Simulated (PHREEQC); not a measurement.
Part of a PHREEQC output (ion-association model, phreeqc.dat) (species under 1e-09 mol/kgw left out):

```
Initial solution 1.

-----------------------------Solution composition------------------------------

	Elements           Molality       Moles

	C(4)              2.700e-03   2.700e-03
	Cl                6.900e-02   6.900e-02
	Fe(2)             1.700e-01   1.700e-01
	Na                7.170e-02   7.170e-02
	S(6)              1.700e-01   1.700e-01

----------------------------Description of solution----------------------------

                                       pH  =   6.828      Charge balance
                                       pe  =   4.000
    Specific Conductance (µS/cm,  25°C)  = 18909
                        Density (g/cm³)  =   1.02463
                               Volume (L)  =   1.00532
                        Activity of water  =   0.993
                 Ionic strength (mol/kgw)  =   4.332e-01
                       Mass of water (kg)  =   1.000e+00
                 Total alkalinity (eq/kg)  =   2.700e-03
                       Total CO2 (mol/kg)  =   2.700e-03
                       Temperature (°C)  =  25.00
                  Electrical balance (eq)  =  -1.622e-09
 Percent error, 100*(Cat-|An|)/(Cat+|An|)  =  -0.00
                               Iterations  =   8
                                  Total H  = 1.110150e+02
                                  Total O  = 5.619423e+01

----------------------------Distribution of species----------------------------

                                               Log       Log       Log    mole V
   Species          Molality    Activity  Molality  Activity     Gamma  cm³/mol

   H+              1.933e-07   1.487e-07    -6.714    -6.828    -0.114      0.00
   OH-             1.050e-07   6.762e-08    -6.979    -7.170    -0.191     -3.05
   H2O             5.551e+01   9.932e-01     1.744    -0.003     0.000     18.07
C(4)          2.700e-03
   FeHCO3+         1.700e-03   1.242e-03    -2.770    -2.906    -0.136     (0)
   HCO3-           7.433e-04   5.203e-04    -3.129    -3.284    -0.155     26.27
   CO2             1.585e-04   1.751e-04    -3.800    -3.757     0.043     34.43
   FeCO3           8.508e-05   9.400e-05    -4.070    -4.027     0.043     (0)
   NaHCO3          1.242e-05   1.373e-05    -4.906    -4.862     0.043      1.80
   CO3-2           6.834e-07   1.641e-07    -6.165    -6.785    -0.619     -2.70
   NaCO3-          1.962e-07   1.434e-07    -6.707    -6.844    -0.136      1.59
Cl            6.900e-02
   Cl-             6.701e-02   4.420e-02    -1.174    -1.355    -0.181     18.65
   FeCl+           1.993e-03   1.457e-03    -2.700    -2.837    -0.136     (0)
Fe(2)         1.700e-01
   Fe+2            9.172e-02   2.388e-02    -1.038    -1.622    -0.584    -20.94
   FeSO4           7.443e-02   8.224e-02    -1.128    -1.085     0.043     18.97
   FeCl+           1.993e-03   1.457e-03    -2.700    -2.837    -0.136     (0)
   FeHCO3+         1.700e-03   1.242e-03    -2.770    -2.906    -0.136     (0)
   FeCO3           8.508e-05   9.400e-05    -4.070    -4.027     0.043     (0)
   FeOH+           7.312e-05   5.044e-05    -4.136    -4.297    -0.161     (0)
   FeHSO4+         1.100e-07   8.037e-08    -6.959    -7.095    -0.136     (0)
   Fe(OH)2         2.596e-09   2.868e-09    -8.586    -8.542     0.043     (0)
Na            7.170e-02
   Na+             6.518e-02   4.691e-02    -1.186    -1.329    -0.143     -0.69
   NaSO4-          6.506e-03   4.554e-03    -2.187    -2.342    -0.155     19.60
   NaHCO3          1.242e-05   1.373e-05    -4.906    -4.862     0.043      1.80
   NaCO3-          1.962e-07   1.434e-07    -6.707    -6.844    -0.136      1.59
S(6)          1.700e-01
   SO4-2           8.906e-02   1.937e-02    -1.050    -1.713    -0.663     16.88
   FeSO4           7.443e-02   8.224e-02    -1.128    -1.085     0.043     18.97
   NaSO4-          6.506e-03   4.554e-03    -2.187    -2.342    -0.155     19.60
   HSO4-           3.831e-07   2.800e-07    -6.417    -6.553    -0.136     40.83
   FeHSO4+         1.100e-07   8.037e-08    -6.959    -7.095    -0.136     (0)

------------------------------Saturation indices-------------------------------

  Phase               SI** log IAP   log K(298 K,   1 atm)

  CO2(g)           -2.29     -3.76   -1.47  CO2
  H2(g)           -21.70    -24.81   -3.10  H2
  H2O(g)           -1.51     -0.00    1.50  H2O
  Halite           -4.25     -2.68    1.57  NaCl
  Melanterite      -1.15     -3.36   -2.21  FeSO4:7H2O
  O2(g)           -39.88    -42.77   -2.89  O2
  Siderite          2.48     -8.41  -10.89  FeCO3

**For a gas, SI = log10(fugacity). Fugacity = pressure * phi / 1 atm.
  For ideal gases, phi = 1.
```

### Question
What share of the Na does its main species hold, and what mean charge does dissolved Na carry?

### Answer
Na+ holds 91 % of the Na; over all its species the charge per Na is 0.82.

This is a speciation only: nothing precipitates in the calculation. The solution is supersaturated, for example in Siderite, so a real one may precipitate; this is no full list. Rows of some solids may be left out of the saturation table. The pe isn't typed and stays at its default of 4, so the indices of metals, sulfur and redox gases mean little.
